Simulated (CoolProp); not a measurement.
A single-stage vapour-compression cycle with the fluid: evaporating at 313.15 K (dew point), condensing at 357.15 K (bubble point), superheat 8 K, subcooling 8 K, compressor efficiency 0.6, no pressure losses. The same conditions are run with several fluids, on thermodynamics alone (safety and materials aside).

Computed with CoolProp (reference Helmholtz-energy equation of state of each fluid (propyne: Polt 1992; fluoroethane (R161): Wu 2012; R21: Platzer 1990; CF3OCH3 (HFE-143m): Akasaka 2012; R1234yf: Lemmon 2022; hydrogen sulfide: Lemmon 2006)). The equations of Platzer and Polt are older, rougher fits.

```
fluid                cooling COP  pressure ratio  discharge temperature (K)  refrigerating effect (kJ/kg)  volumetric capacity (kJ/m³)
-------------------  -----------  --------------  -------------------------  ----------------------------  ---------------------------
propyne                     3.57            2.77                      393.3                           360                         5470
fluoroethane (R161)            ?               ?                      390.1                           234                            ?
R21                            ?            3.18                      404.2                             ?                         2280
CF3OCH3 (HFE-143m)          3.22            2.77                      375.0                             ?                         4560
R1234yf                     2.95               ?                      371.3                          84.7                         4610
hydrogen sulfide            3.04            2.38                      429.4                           301                            ?
```

Q: Complete the blanks.

A: 
- fluoroethane (R161), cooling COP: 3.24
- fluoroethane (R161), pressure ratio: 2.60
- fluoroethane (R161), volumetric capacity (kJ/m³): 7110
- R21, cooling COP: 3.80
- R21, refrigerating effect (kJ/kg): 187
- CF3OCH3 (HFE-143m), refrigerating effect (kJ/kg): 114
- R1234yf, pressure ratio: 2.68
- hydrogen sulfide, volumetric capacity (kJ/m³): 13900
